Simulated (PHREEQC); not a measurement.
Part of a PHREEQC output (ion-association model, phreeqc.dat) (species under 1e-09 mol/kgw left out):

```
Initial solution 1.

-----------------------------Solution composition------------------------------

	Elements           Molality       Moles

	C(4)              5.700e-03   5.700e-03
	Cl                1.700e-01   1.700e-01
	K                 3.800e-03   3.800e-03
	Li                1.700e-01   1.700e-01
	Na                5.700e-03   5.700e-03

----------------------------Description of solution----------------------------

                                       pH  =   9.744      Charge balance
                                       pe  =   4.000
    Specific Conductance (µS/cm,  60°C)  = 30909
                        Density (g/cm³)  =   0.98842
                               Volume (L)  =   1.01965
                        Activity of water  =   0.994
                 Ionic strength (mol/kgw)  =   1.818e-01
                       Mass of water (kg)  =   1.000e+00
                 Total alkalinity (eq/kg)  =   9.500e-03
                       Total CO2 (mol/kg)  =   5.700e-03
                       Temperature (°C)  =  60.00
                           Pressure (atm)  = 10.00
                  Electrical balance (eq)  =  -7.844e-15
 Percent error, 100*(Cat-|An|)/(Cat+|An|)  =  -0.00
                               Iterations  =   7
                                  Total H  = 1.110159e+02
                                  Total O  = 5.552408e+01

----------------------------Distribution of species----------------------------

                                               Log       Log       Log    mole V
   Species          Molality    Activity  Molality  Activity     Gamma  cm³/mol

   OH-             7.661e-04   5.359e-04    -3.116    -3.271    -0.155     -3.26
   H2O             5.551e+01   9.940e-01     1.744    -0.003     0.000     18.32
C(4)          5.700e-03
   HCO3-           2.661e-03   1.966e-03    -2.575    -2.706    -0.131     26.62
   CO3-2           2.654e-03   7.911e-04    -2.576    -3.102    -0.526     -4.23
   NaCO3-          3.805e-04   2.799e-04    -3.420    -3.553    -0.133      1.49
   NaHCO3          3.511e-06   3.662e-06    -5.455    -5.436     0.018      1.80
   CO2             6.614e-07   6.897e-07    -6.180    -6.161     0.018     36.18
Cl            1.700e-01
   Cl-             1.700e-01   1.203e-01    -0.770    -0.920    -0.150     18.55
K             3.800e-03
   K+              3.800e-03   2.675e-03    -2.420    -2.573    -0.152     10.13
Li            1.700e-01
   Li+             1.700e-01   1.274e-01    -0.770    -0.895    -0.125     -1.68
Na            5.700e-03
   Na+             5.316e-03   3.921e-03    -2.274    -2.407    -0.132      0.22
   NaCO3-          3.805e-04   2.799e-04    -3.420    -3.553    -0.133      1.49
   NaHCO3          3.511e-06   3.662e-06    -5.455    -5.436     0.018      1.80

------------------------------Saturation indices-------------------------------

  Phase               SI** log IAP   log K(333 K,  10 atm)

  CO2(g)           -4.37     -6.16   -1.79  CO2
  H2(g)           -27.63    -30.78   -3.14  H2
  H2O(g)           -0.71     -0.00    0.71  H2O
  Halite           -4.92     -3.33    1.60  NaCl
  O2(g)           -17.66    -20.73   -3.07  O2
  Sylvite          -4.55     -3.49    1.06  KCl

**For a gas, SI = log10(fugacity). Fugacity = pressure * phi / 1 atm.
  For ideal gases, phi = 1.
```

**Question.** What share of the C does its main species hold, and what mean charge does dissolved C carry?

**Answer.** HCO3- holds 47 % of the C; over all its species the charge per C is -1.46.

No solid was allowed to form. Species that the database lacks are ignored. Constants without temperature data keep their 25 °C values here. Rows of some solids may be left out of the saturation table. The pe isn't typed and stays at its default of 4, so the indices of metals, sulfur and redox gases mean little. Solids whose constants lack an enthalpy keep their 25 °C log K in the table.
